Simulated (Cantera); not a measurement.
An isothermal, constant-pressure homogeneous reactor starts with CH4 : H2O : H2 = 1 : 2.9 : 0.08 (molar parts), at 1425 K and 1.38 atm. Integrator tolerance rtol = 1e-08.

Cantera simulation using GRI-Mech 3.0 (53 species, 325 reactions); the numbers are that mechanism's predictions, not measurements.

```tsv
quantity	before	after
x(CH4) at 2.00 s	0.116 (gas-phase equilibrium 1.69e-6)	0.0356 (gas-phase equilibrium 9.52e-9)
x(H2O) at 2.00 s	0.637 (gas-phase equilibrium 0.286)	0.874 (gas-phase equilibrium 0.710)
x(H2) at 2.00 s	0.189 (gas-phase equilibrium 0.546)	0.0701 (gas-phase equilibrium 0.228)
x(CH2O) at 2.00 s	1.17e-6 (gas-phase equilibrium 4.67e-8)	2.08e-6 (gas-phase equilibrium 3.75e-9)
x(H2O2) at 2.00 s	<1e-12 (gas-phase equilibrium <1e-12)	<1e-12 (gas-phase equilibrium <1e-12)
```

Question: Name the change that produced these shifts.
(A) temperature 1425 to 1550 K
(B) temperature 1425 to 1698 K
(C) H2O 2.9 to 1.5 parts
(D) H2O 2.9 to 13 parts

Answer: D, H2O 2.9 to 13 parts
